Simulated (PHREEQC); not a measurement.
Model water analysis in mmol/kgw, 25 °C, pH 2.68, pe 8.8:

| constituent | mmol/kgw |
|---|---|
| Na | 10.3 |
| K | 0.238 |
| Ca | 2.81 |
| Mg | 4.96 |
| Cl | 0.711 |
| S(6) | 14.9 |
| Ba | 0.02 |
| Sr | 0.00673 |
| Li | 0.79 |

Valence states are taken as typed.

Model: ion-association model, phreeqc.dat, run in PHREEQC.

Each row changes one thing in this solution. Precipitation was switched off in this run.

```
case                           ionic strength (mol/kgw)  Mg+2 (mol/kgw)  Ca+2 (mol/kgw)  MgSO4 (mol/kgw)  HSO4- (mol/kgw)  CaSO4 (mol/kgw)  SI of Gypsum (CaSO4:2H2O)
-----------------------------  ------------------------  --------------  --------------  ---------------  ---------------  ---------------  -------------------------
as made                                          0.0389         0.00306         0.00191          0.00190          0.00127         0.000885                      -0.72
Mg from 4.96 to 2.48 mmol/kgw                    0.0371             ___         0.00185              ___          0.00137              ___                      -0.69
Ca from 2.81 to 1.41 mmol/kgw                       ___         0.00300             ___          0.00196          0.00131         0.000459                      -1.00
```

Problem. What belongs in the gaps?

Solution. 
- Mg from 4.96 to 2.48 mmol/kgw, Mg+2 (mol/kgw): 0.00147
- Mg from 4.96 to 2.48 mmol/kgw, MgSO4 (mol/kgw): 0.00101
- Mg from 4.96 to 2.48 mmol/kgw, CaSO4 (mol/kgw): 0.000940
- Ca from 2.81 to 1.41 mmol/kgw, ionic strength (mol/kgw): 0.0375
- Ca from 2.81 to 1.41 mmol/kgw, Ca+2 (mol/kgw): 0.000944

Some of these states are supersaturated (in Barite, for instance).
